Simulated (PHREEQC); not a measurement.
PHREEQC input (ion-association model, phreeqc.dat):

```
SOLUTION 1
  temp 85
  units mmol/kgw
  pH 7 charge
  Cl 2.1
  S(6) 30.1
  Li 56
  Fe(3) 1.4
END
```

Output (species under 1e-08 mol/kgw left out):

```
Initial solution 1.

-----------------------------Solution composition------------------------------

	Elements           Molality       Moles

	Cl                2.100e-03   2.100e-03
	Fe(3)             1.400e-03   1.400e-03
	Li                5.600e-02   5.600e-02
	S(6)              3.010e-02   3.010e-02

----------------------------Description of solution----------------------------

                                       pH  =   3.225      Charge balance
                                       pe  =   4.000
    Specific Conductance (µS/cm,  85°C)  = 13095
                        Density (g/cm³)  =   0.97155
                               Volume (L)  =   1.03285
                        Activity of water  =   0.999
                 Ionic strength (mol/kgw)  =   8.134e-02
                       Mass of water (kg)  =   1.000e+00
                 Total alkalinity (eq/kg)  =  -4.900e-03
                       Temperature (°C)  =  85.00
                  Electrical balance (eq)  =   2.503e-13
 Percent error, 100*(Cat-|An|)/(Cat+|An|)  =   0.00
                               Iterations  =  10
                                  Total H  = 1.110180e+02
                                  Total O  = 5.562836e+01

----------------------------Distribution of species----------------------------

                                               Log       Log       Log    mole V
   Species          Molality    Activity  Molality  Activity     Gamma  cm³/mol

   H+              7.296e-04   5.956e-04    -3.137    -3.225    -0.088      0.00
   H2O             5.551e+01   9.985e-01     1.744    -0.001     0.000     18.60
Cl            2.100e-03
   Cl-             2.100e-03   1.590e-03    -2.678    -2.799    -0.121     17.52
   FeCl+2          4.499e-07   1.617e-07    -6.347    -6.791    -0.444     (0)
Fe(3)         1.400e-03
   Fe(OH)2+        6.705e-04   5.226e-04    -3.174    -3.282    -0.108     (0)
   FeOH+2          3.940e-04   1.416e-04    -3.405    -3.849    -0.444     (0)
   FeSO4+          2.585e-04   2.001e-04    -3.588    -3.699    -0.111     (0)
   Fe(SO4)2-       6.052e-05   4.653e-05    -4.218    -4.332    -0.114     (0)
   Fe2(OH)2+4      4.595e-06   6.848e-08    -5.338    -7.164    -1.827     (0)
   Fe+3            4.292e-06   6.910e-07    -5.367    -6.161    -0.793     (0)
   FeHSO4+2        1.431e-06   5.000e-07    -5.844    -6.301    -0.457     (0)
   Fe(OH)3         9.771e-07   9.956e-07    -6.010    -6.002     0.008     (0)
   FeCl+2          4.499e-07   1.617e-07    -6.347    -6.791    -0.444     (0)
   Fe3(OH)4+5      5.326e-08   7.450e-11    -7.274   -10.128    -2.854     (0)
Li            5.600e-02
   Li+             5.391e-02   4.240e-02    -1.268    -1.373    -0.104     -2.31
   LiSO4-          2.090e-03   1.618e-03    -2.680    -2.791    -0.111     (0)
S(6)          3.010e-02
   SO4-2           2.451e-02   8.743e-03    -1.611    -2.058    -0.448     16.24
   HSO4-           3.116e-03   2.396e-03    -2.506    -2.621    -0.114     41.59
   LiSO4-          2.090e-03   1.618e-03    -2.680    -2.791    -0.111     (0)
   FeSO4+          2.585e-04   2.001e-04    -3.588    -3.699    -0.111     (0)
   Fe(SO4)2-       6.052e-05   4.653e-05    -4.218    -4.332    -0.114     (0)
   FeHSO4+2        1.431e-06   5.000e-07    -5.844    -6.301    -0.457     (0)

------------------------------Saturation indices-------------------------------

  Phase               SI** log IAP   log K(358 K,   1 atm)

  Fe(OH)3(a)       -1.38      3.51    4.89  Fe(OH)3
  Goethite          6.29      3.51   -2.78  FeOOH
  H2(g)           -14.69    -17.82   -3.12  H2
  H2O(g)           -0.25     -0.00    0.25  H2O
  Hematite         14.82      7.03   -7.80  Fe2O3
  O2(g)           -37.52    -40.63   -3.11  O2

**For a gas, SI = log10(fugacity). Fugacity = pressure * phi / 1 atm.
  For ideal gases, phi = 1.
```

No solid was allowed to form. The solution is supersaturated, for example in Hematite (slow to form), Goethite (slow to form), so a real one may precipitate; this is no full list. Away from 25 °C the constants follow the database's enthalpies or fits; those with neither stay at their 25 °C values. Rows of some solids may be left out of the saturation table. The pe isn't typed and stays at its default of 4, so the indices of metals, sulfur and redox gases mean little. The printed conductance leaves out ions that have no diffusion coefficient in the database. Solids whose constants lack an enthalpy keep their 25 °C log K in the table.
